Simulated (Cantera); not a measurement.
**Reactions in the system H-Nb-O**

Standard-state values (1 bar) from the NASA 1993 polynomials, evaluated with Cantera. Values are per mole of reaction as written; species without (g) are pure solids or liquids, kept so even where they would boil at 1 bar. NbO: taken at fixed stoichiometry.

H(g) + NbO₂ ⇌ OH(g) + NbO

```csv
T (K),ΔH° (kJ),ΔS° (J/K),ΔG° (kJ),log10 K
475,194.7,55.7,168.3,-18.51
525,194.1,54.3,165.6,-16.47
575,193.4,53.0,162.9,-14.80
625,192.6,51.7,160.3,-13.39
675,191.8,50.5,157.7,-12.20
725,190.9,49.2,155.2,-11.18
775,189.9,47.9,152.8,-10.30
825,188.9,46.6,150.4,-9.52
875,187.8,45.3,148.1,-8.84
925,186.6,44.0,145.9,-8.24
```
